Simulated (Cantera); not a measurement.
An isothermal, constant-pressure homogeneous reactor starts with 0.687 % CH2O, 2.52 % O2, 96.8 % N2, at 1500 K and 9.00 bar.

Computed with Cantera and GRI-Mech 3.0 (53 species, 325 reactions).

x: mole fraction; the columns are a selection and need not sum to one.

```
t (s)       x CH2O    x O2      x O  x C2H4  x C2H2    x H2O2
--------  --------  ------  -------  ------  ------  --------
2.00e-6    0.00686  0.0252        ?  <1e-12  <1e-12   5.22e-7
1.07e-5    0.00636  0.0249        ?  <1e-12  <1e-12   1.67e-5
5.70e-5   9.39e-11  0.0209        ?  <1e-12  <1e-12   4.73e-7
0.000304  1.38e-12  0.0194        ?  <1e-12  <1e-12   1.10e-7
0.00162     <1e-12  0.0184        ?  <1e-12  <1e-12   2.24e-8
0.00866     <1e-12  0.0183        ?  <1e-12  <1e-12   2.00e-9
0.0462      <1e-12  0.0183  1.85e-7  <1e-12  <1e-12  5.83e-10
0.247       <1e-12  0.0183  1.84e-7  <1e-12  <1e-12  5.79e-10
1.32        <1e-12  0.0183  1.84e-7  <1e-12  <1e-12  5.79e-10
7.02        <1e-12  0.0183  1.84e-7  <1e-12  <1e-12  5.79e-10
37.5        <1e-12  0.0183  1.84e-7  <1e-12  <1e-12  5.79e-10
200         <1e-12  0.0183  1.84e-7  <1e-12  <1e-12  5.79e-10
```

Q: What belongs in the gaps?

A: 
- 2.00e-6, x O: 8.62e-8
- 1.07e-5, x O: 1.24e-6
- 5.70e-5, x O: 0.000466
- 0.000304, x O: 8.29e-5
- 0.00162, x O: 1.06e-5
- 0.00866, x O: 6.74e-7
